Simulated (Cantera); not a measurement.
A closed system holds: 1 mol Si, 2.4 mol Br2, 1.3 mol N2, at 0.100 bar.

Cantera equilibrium calculation (NASA polynomials, part measured and part estimated; ideal gas, pure solids and liquids). Candidate condensed phases: Br2, Si, Si3N4; 13 gas species. Equilibrium is a limit: real reactors are often held back by kinetics, nucleation or transport.

At 873 K, list the 4 most abundant gas species with their mole fractions, and the condensed phases.

N2 0.481, SiBr4 0.370, Br2 0.147, Br 0.00126. Condensed: gas only.
